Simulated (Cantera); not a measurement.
A Cantera script and what it prints.

```python
import numpy as np
import cantera as ct

gas_names = """
    NO2 O2 N2O NO
""".split()
cond_names = """
    Cr(cr) Cr(L) Cr2N(s) Cr2O3(s) Cr2O3(L) CrN(s)
""".split()


# ... load() reads the species with a 1 bar reference pressure and builds the phases ...
species = {s.name: s for s in load("nasa_gas.yaml", gas_names) + load("nasa_condensed.yaml", cond_names)}
# Each term lists the table entries of one substance; the one whose range holds T is used.
reactions = {
    '2 Cr + NO2(g) = Cr2N + O2(g)':
        [(-2, ['Cr(cr)', 'Cr(L)']), (-1, ['NO2']), (1, ['Cr2N(s)']), (1, ['O2'])],
    'Cr2O3 + 5 N2O(g) = 8 NO(g) + 2 CrN':
        [(-1, ['Cr2O3(s)', 'Cr2O3(L)']), (-5, ['N2O']), (8, ['NO']), (2, ['CrN(s)'])],
}


def pick(names, T):
    return next(species[n] for n in names if species[n].thermo.min_temp <= T <= species[n].thermo.max_temp)


results = []
for label, terms in reactions.items():
    print(label)
    print("     T/K   dH/kJ  dS/(J/K)   dG/kJ   log10 K")
    for T in [448, 598, 748, 898, 1048, 1198, 1348, 1498, 1648, 1798]:
        used = [(nu, pick(names, T)) for nu, names in terms]
        dH = sum(nu * s.thermo.h(T) for nu, s in used) / 1e6
        dS = sum(nu * s.thermo.s(T) for nu, s in used) / 1e3
        dG = dH - T * dS / 1e3
        logK = -dG * 1e6 / (ct.gas_constant * T * np.log(10))
        results.append((label, T, dH, dS, dG, logK, [s.name for _, s in used]))
        print(f"{T:8g} {dH:8.1f} {dS:8.1f} {dG:8.1f} {logK:8.2f}")
```

Result:

```
2 Cr + NO2(g) = Cr2N + O2(g)
     T/K   dH/kJ  dS/(J/K)   dG/kJ   log10 K
     448   -157.9    -12.5   -152.3    17.76
     598   -156.3     -9.3   -150.7    13.17
     748   -154.9     -7.2   -149.5    10.44
     898   -153.5     -5.5   -148.6     8.64
    1048   -152.2     -4.1   -147.8     7.37
    1198   -151.0     -3.1   -147.3     6.42
    1348   -150.2     -2.4   -146.9     5.69
    1498   -149.6     -2.1   -146.6     5.11
    1648   -149.5     -2.0   -146.3     4.64
    1798   -149.8     -2.1   -146.0     4.24
Cr2O3 + 5 N2O(g) = 8 NO(g) + 2 CrN
     T/K   dH/kJ  dS/(J/K)   dG/kJ   log10 K
     448   1224.8    586.8    961.9  -112.16
     598   1224.1    585.6    874.0   -76.34
     748   1221.7    582.0    786.4   -54.91
     898   1218.5    578.1    699.4   -40.68
    1048   1214.8    574.3    613.0   -30.55
    1198   1210.8    570.7    527.1   -22.98
    1348   1206.7    567.5    441.7   -17.12
    1498   1202.4    564.5    356.8   -12.44
    1648   1198.0    561.6    272.4    -8.63
    1798   1193.5    559.0    188.3    -5.47
```

Cantera with NASA thermochemical tables; ideal gases at 1 bar, condensed phases pure. Condensed species are held in their standard states even where they would react or evaporate.
